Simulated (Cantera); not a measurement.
A Cantera script and what it prints.

```python
import numpy as np
import cantera as ct

gas_names = [...]  # 139 gases of nasa_gas.yaml made of C, H, N, O, Pb
cond_names = """
    C(gr) C6H6(L) C7H8(L) C8H18(L),n-octa H2O(s) H2O(L) Pb(cr) Pb(L) PbO(rd) PbO(yw) PbO(L) PbO2(s)
    Pb3O4(s)
""".split()


# ... load() reads the species with a 1 bar reference pressure and builds the phases ...
atoms = {
    'Pb': {'Pb': 1},
    'NH3': {'N': 1, 'H': 3},
    'CO': {'C': 1, 'O': 1},
}
top_T = {'C(gr)': 4500, 'Pb3O4(s)': 820}  # K; cautious upper limits of use, not melting points


# ... equilibrate(T, P, feed) seeds the gas with the atoms and calls Mixture.equilibrate('TP', solver="vcs", rtol=1e-11, max_steps=5000) ...
results = []
feed = {'Pb': 1, 'NH3': 0.44, 'CO': 5}  # mol
T = 1800  # K
P = 10000  # Pa
mix = equilibrate(T, P, feed)
results.append((T, P, feed, dict(zip(mix.species_names, mix.species_moles))))
x = sorted(zip(gas.X, gas.species_names), reverse=True)
print(f"T = {T:g} K  P = {P:g} Pa  gas = {mix.phase_moles(0):.4g} mol")
print("   x: " + "  ".join(f"{s} {v:.3e}" for v, s in x if v > 1e-06))
print("   condensed (mol): " + ("  ".join(f"{mix.phase(i).name} {mix.phase_moles(i):.4g}"
      for i in range(1, mix.n_phases) if mix.phase_moles(i) > 1e-12) or "none"))
```

It prints:

```
T = 1800 K  P = 10000 Pa  gas = 6.881 mol
   x: CO 7.266e-01  Pb 1.453e-01  H2 9.571e-02  N2 3.195e-02  H 3.503e-04  HCN 4.372e-05  CO2 3.060e-05  Pb2 1.572e-05  H2O 1.539e-05  HNC 1.659e-06
   condensed (mol): none
```

Method: chemical equilibrium by Gibbs-energy minimisation in Cantera with the NASA 1993 tables (ideal gas, pure condensed phases).
